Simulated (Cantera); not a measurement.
Input (Python, Cantera) and output of one run.

```python
import numpy as np
import cantera as ct

gas_names = [...]  # 109 gases of nasa_gas.yaml made of C, Cl, H, Si
cond_names = """
    C(gr) C6H6(L) C7H8(L) C8H18(L),n-octa Si(cr) Si(L) SiC(b)
""".split()


# ... load() reads the species with a 1 bar reference pressure and builds the phases ...
atoms = {
    '(CH3)2SiCl2': {'C': 2, 'H': 6, 'Si': 1, 'CL': 2},
    'CH4': {'C': 1, 'H': 4},
    'H2': {'H': 2},
}
top_T = {'C(gr)': 4500, 'SiC(b)': 3050}  # K; cautious upper limits of use, not melting points


# ... equilibrate(T, P, feed) seeds the gas with the atoms and calls Mixture.equilibrate('TP', solver="vcs", rtol=1e-11, max_steps=5000) ...
results = []
P = 1333.22  # Pa
for T in [1573, 1648, 1723, 1798, 1873, 1948, 2023, 2098, 2173]:
    for m in [0.11, 0.15, 0.2, 0.27, 0.36, 0.48, 0.64, 0.86]:
        feed = {'(CH3)2SiCl2': 1, 'CH4': m, 'H2': 950}  # mol
        mix = equilibrate(T, P, feed)
        results.append((T, P, feed, dict(zip(mix.species_names, mix.species_moles))))

for T, P, feed, n in results:
    print(f"{T:7g} {feed['CH4']:10.4g}  " + (" + ".join(c for c in cond_names if n.get(c, 0) > 1e-12) or "gas only"))
```

It prints:

```
   1573       0.11  C(gr) + SiC(b)
   1573       0.15  C(gr) + SiC(b)
   1573        0.2  C(gr) + SiC(b)
   1573       0.27  C(gr) + SiC(b)
   1573       0.36  C(gr) + SiC(b)
   1573       0.48  C(gr) + SiC(b)
   1573       0.64  C(gr) + SiC(b)
   1573       0.86  C(gr) + SiC(b)
   1648       0.11  C(gr) + SiC(b)
   1648       0.15  C(gr) + SiC(b)
   1648        0.2  C(gr) + SiC(b)
   1648       0.27  C(gr) + SiC(b)
   1648       0.36  C(gr) + SiC(b)
   1648       0.48  C(gr) + SiC(b)
   1648       0.64  C(gr) + SiC(b)
   1648       0.86  C(gr) + SiC(b)
   1723       0.11  C(gr) + SiC(b)
   1723       0.15  C(gr) + SiC(b)
   1723        0.2  C(gr) + SiC(b)
   1723       0.27  C(gr) + SiC(b)
   1723       0.36  C(gr) + SiC(b)
   1723       0.48  C(gr) + SiC(b)
   1723       0.64  C(gr) + SiC(b)
   1723       0.86  C(gr) + SiC(b)
   1798       0.11  C(gr) + SiC(b)
   1798       0.15  C(gr) + SiC(b)
   1798        0.2  C(gr) + SiC(b)
   1798       0.27  C(gr) + SiC(b)
   1798       0.36  C(gr) + SiC(b)
   1798       0.48  C(gr) + SiC(b)
   1798       0.64  C(gr) + SiC(b)
   1798       0.86  C(gr) + SiC(b)
   1873       0.11  C(gr) + SiC(b)
   1873       0.15  C(gr) + SiC(b)
   1873        0.2  C(gr) + SiC(b)
   1873       0.27  C(gr) + SiC(b)
   1873       0.36  C(gr) + SiC(b)
   1873       0.48  C(gr) + SiC(b)
   1873       0.64  C(gr) + SiC(b)
   1873       0.86  C(gr) + SiC(b)
   1948       0.11  C(gr) + SiC(b)
   1948       0.15  C(gr) + SiC(b)
   1948        0.2  C(gr) + SiC(b)
   1948       0.27  C(gr) + SiC(b)
   1948       0.36  C(gr) + SiC(b)
   1948       0.48  C(gr) + SiC(b)
   1948       0.64  C(gr) + SiC(b)
   1948       0.86  C(gr) + SiC(b)
   2023       0.11  SiC(b)
   2023       0.15  SiC(b)
   2023        0.2  SiC(b)
   2023       0.27  SiC(b)
   2023       0.36  SiC(b)
   2023       0.48  C(gr) + SiC(b)
   2023       0.64  C(gr) + SiC(b)
   2023       0.86  C(gr) + SiC(b)
   2098       0.11  gas only
   2098       0.15  gas only
   2098        0.2  gas only
   2098       0.27  gas only
   2098       0.36  SiC(b)
   2098       0.48  SiC(b)
   2098       0.64  SiC(b)
   2098       0.86  SiC(b)
   2173       0.11  gas only
   2173       0.15  gas only
   2173        0.2  gas only
   2173       0.27  gas only
   2173       0.36  gas only
   2173       0.48  gas only
   2173       0.64  gas only
   2173       0.86  gas only
```

These are equilibrium values from Cantera (NASA tables, ideal gas, pure condensed phases), not measurements of a reactor. The feed counts by its element totals alone. The tables' values for SiCl3 are old estimates.
